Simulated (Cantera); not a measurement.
Predominance diagram of Cu at 1825 K against the partial pressures of O₂ and H₂O (log10, bar). Standard-state values (1 bar) from the NASA 1993 polynomials, evaluated with Cantera. Candidates: Cu(l), Cu₂O(l). Only these pure phases compete in this equilibrium. 

```
log p(H₂O) \ log p(O₂)
        columns: -7, -6.7, -6.4, -6.1, -5.8, -5.5, -5.2, -4.9, -4.6, -4.3, -4, -3.7, -3.3, -3, -2.7, -2.4, -2.1, -1.8, -1.5, -1.2, -0.9, -0.6, -0.3, 0
      0  A A A A A A A A A A A A A A A B B B B B B B B B
   -0.7  A A A A A A A A A A A A A A A B B B B B B B B B
   -1.4  A A A A A A A A A A A A A A A B B B B B B B B B
   -2.1  A A A A A A A A A A A A A A A B B B B B B B B B
   -2.9  A A A A A A A A A A A A A A A B B B B B B B B B
   -3.6  A A A A A A A A A A A A A A A B B B B B B B B B
   -4.3  A A A A A A A A A A A A A A A B B B B B B B B B
     -5  A A A A A A A A A A A A A A A B B B B B B B B B
   -5.7  A A A A A A A A A A A A A A A B B B B B B B B B
   -6.4  A A A A A A A A A A A A A A A B B B B B B B B B
   -7.1  A A A A A A A A A A A A A A A B B B B B B B B B
   -7.9  A A A A A A A A A A A A A A A B B B B B B B B B
   -8.6  A A A A A A A A A A A A A A A B B B B B B B B B
   -9.3  A A A A A A A A A A A A A A A B B B B B B B B B
    -10  A A A A A A A A A A A A A A A B B B B B B B B B
```

A: Cu(l); B: Cu₂O(l).
